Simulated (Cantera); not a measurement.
# Dilute partial oxidation

A perfectly stirred reactor is fed with 1.06 % C2H4, 2.88 % O2, 96.1 % N2, at 1.00 bar; it is held at 1325 K, and followed from long to short residence time.

Cantera simulation using GRI-Mech 3.0 (53 species, 325 reactions); the numbers are that mechanism's predictions, not measurements. GRI-Mech 3.0 was tuned for natural gas; its chemistry of ethylene as a main component is partial and can be far from experiment. The temperature is held fixed by assumption; the heat of reaction is taken as removed at once.

| τ (s) | x C2H4 | x O2 | x HCO | x CH2 | x CH3 | x N2O | x CH2O |
|---|---|---|---|---|---|---|---|
| 2.0 | 1.80e-5 | 0.000179 | 2.02e-9 | 3.51e-8 | 3.40e-6 | 1.91e-8 | 8.33e-7 |
| 0.54 | 1.92e-5 | 0.000224 | 8.21e-9 | 8.91e-8 | 3.44e-6 | 3.12e-8 | 1.11e-6 |
| 0.15 | 2.21e-5 | 0.000316 | 2.90e-8 | 1.59e-7 | 3.12e-6 | 3.28e-8 | 1.39e-6 |
| 0.039 | 3.48e-5 | 0.000658 | 1.00e-7 | 2.80e-7 | 3.97e-6 | 3.91e-8 | 2.15e-6 |
| 0.011 | 6.20e-5 | 0.00149 | 3.21e-7 | 4.92e-7 | 6.30e-6 | 4.54e-8 | 3.83e-6 |
| 0.0028 | 0.000151 | 0.00366 | 1.13e-6 | 1.08e-6 | 1.43e-5 | 4.88e-8 | 9.55e-6 |
| 0.00076 | 0.000842 | 0.00971 | 3.27e-6 | 3.15e-6 | 6.73e-5 | 2.50e-8 | 4.57e-5 |
x: mole fraction; the columns are a selection and need not sum to one.
